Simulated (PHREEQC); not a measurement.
Part of a PHREEQC output (ion-association model, phreeqc.dat) (species under 1e-09 mol/kgw left out):

```
Initial solution 1.

-----------------------------Solution composition------------------------------

	Elements           Molality       Moles

	Cl                6.070e-03   6.070e-03
	K                 2.700e-04   2.700e-04
	N(-3)             5.800e-03   5.800e-03
	Na                5.800e-04   5.800e-04
	P                 2.900e-04   2.900e-04

----------------------------Description of solution----------------------------

                                       pH  =   7.464      Charge balance
                                       pe  =   4.000
    Specific Conductance (µS/cm,  25°C)  = 903
                        Density (g/cm³)  =   0.99719
                               Volume (L)  =   1.00319
                        Activity of water  =   1.000
                 Ionic strength (mol/kgw)  =   6.766e-03
                       Mass of water (kg)  =   1.000e+00
                 Total alkalinity (eq/kg)  =   2.900e-04
                       Temperature (°C)  =  25.00
                  Electrical balance (eq)  =  -2.093e-19
 Percent error, 100*(Cat-|An|)/(Cat+|An|)  =  -0.00
                               Iterations  =   6
                                  Total H  = 1.110359e+02
                                  Total O  = 5.550738e+01

----------------------------Distribution of species----------------------------

                                               Log       Log       Log    mole V
   Species          Molality    Activity  Molality  Activity     Gamma  cm³/mol

   OH-             3.221e-07   2.949e-07    -6.492    -6.530    -0.038     -4.05
   H+              3.709e-08   3.432e-08    -7.431    -7.464    -0.034      0.00
   H2O             5.551e+01   9.998e-01     1.744    -0.000     0.000     18.07
Cl            6.070e-03
   Cl-             6.070e-03   5.560e-03    -2.217    -2.255    -0.038     18.12
K             2.700e-04
   K+              2.699e-04   2.472e-04    -3.569    -3.607    -0.038      9.05
   KHPO4-          7.571e-08   6.959e-08    -7.121    -7.157    -0.037     38.17
N(-3)         5.800e-03
   NH4+            5.713e-03   5.219e-03    -2.243    -2.282    -0.039     18.01
   NH3             8.654e-05   8.667e-05    -4.063    -4.062     0.001     24.42
Na            5.800e-04
   Na+             5.798e-04   5.322e-04    -3.237    -3.274    -0.037     -1.40
   NaHPO4-         1.630e-07   1.498e-07    -6.788    -6.824    -0.037     33.94
P             2.900e-04
   HPO4-2          2.029e-04   1.444e-04    -3.693    -3.840    -0.148      6.90
   H2PO4-          8.682e-05   7.980e-05    -4.061    -4.098    -0.037     33.26
   NaHPO4-         1.630e-07   1.498e-07    -6.788    -6.824    -0.037     33.94
   KHPO4-          7.571e-08   6.959e-08    -7.121    -7.157    -0.037     38.17
   PO4-3           4.157e-09   1.897e-09    -8.381    -8.722    -0.341    -22.82

------------------------------Saturation indices-------------------------------

  Phase               SI** log IAP   log K(298 K,   1 atm)

  H2(g)           -22.98    -26.08   -3.10  H2
  H2O(g)           -1.50     -0.00    1.50  H2O
  Halite           -7.10     -5.53    1.57  NaCl
  NH3(g)           -5.86     -4.06    1.80  NH3
  O2(g)           -37.33    -40.22   -2.89  O2
  Sylvite          -6.76     -5.86    0.90  KCl

**For a gas, SI = log10(fugacity). Fugacity = pressure * phi / 1 atm.
  For ideal gases, phi = 1.
```

**Question.** What share of the N does its main species hold, and what mean charge does dissolved N carry?

**Answer.** NH4+ holds 99 % of the N; over all its species the charge per N is 0.99.

No solid was allowed to form. Rows of some solids may be left out of the saturation table. The pe isn't typed and stays at its default of 4, so the indices of metals, sulfur and redox gases mean little.
